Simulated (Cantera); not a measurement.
**Equilibrium for carbothermic reduction: TiO2 + C + N2**

Feed: 1 mol TiO2, 0.48 mol C, 0.84 mol N2, equilibrated at 0.000550 bar.

These are equilibrium values from Cantera (NASA tables, ideal gas, pure condensed phases), not measurements of a reactor. Candidate condensed phases: C, Ti, TiC, TiN, TiO, TiO2, Ti2O3, Ti3O5, Ti4O7; 27 gas species. Mutual solubility and eutectic melting of coexisting phases are not modelled. TiN: taken at fixed stoichiometry. Condensed phases not in the tables: Magnéli phases beyond Ti4O7. Rates play no part.

| T (K) | x N2 | x CO | x CO2 | x TiO | x TiO2 | n C(graphite) | n TiO2(rutile) | n Ti4O7(s) | n TiN(s) | n Ti3O5(s) | n Ti2O3(s) |
|---|---|---|---|---|---|---|---|---|---|---|---|
| 975 | 0.851 | 0.149 | 1.17e-5 | <1e-12 | <1e-12 | 0.333 | 0.411 | 0.147 | 0 | 0 | 0 |
| 1050 | 0.617 | 0.383 | 2.20e-5 | <1e-12 | <1e-12 | 0 | 0 | 0.217 | 0.131 | 0 | 0 |
| 1125 | 0.617 | 0.383 | 2.34e-5 | <1e-12 | <1e-12 | 0 | 0 | 0.217 | 0.131 | 0 | 0 |
| 1200 | 0.624 | 0.376 | 2.36e-5 | <1e-12 | <1e-12 | 0 | 0 | 0 | 0.0880 | 0.304 | 0 |
| 1275 | 0.624 | 0.376 | 2.39e-5 | <1e-12 | <1e-12 | 0 | 0 | 0 | 0.0880 | 0.304 | 0 |
| 1350 | 0.624 | 0.376 | 2.42e-5 | 1.13e-11 | 2.49e-12 | 0 | 0 | 0 | 0.0880 | 0.304 | 0 |
| 1425 | 0.636 | 0.364 | 3.31e-5 | 1.99e-10 | 4.29e-11 | 0 | 0 | 0 | 0 | 0.0399 | 0.440 |
| 1500 | 0.636 | 0.364 | 4.78e-5 | 2.52e-9 | 5.63e-10 | 0 | 0 | 0 | 0 | 0.0399 | 0.440 |
| 1575 | 0.636 | 0.364 | 6.69e-5 | 2.49e-8 | 5.73e-9 | 0 | 0 | 0 | 0 | 0.0398 | 0.440 |
x: gas mole fraction; n: condensed amount in mol.

At 975 K the condensed part is C(graphite) + TiO2(rutile) + Ti4O7(s). From 1050 K to 1125 K the condensed part is TiN(s) + Ti4O7(s). From 1200 K to 1350 K the condensed part is TiN(s) + Ti3O5(s). From 1425 K to 1575 K the condensed part is Ti2O3(s) + Ti3O5(s).
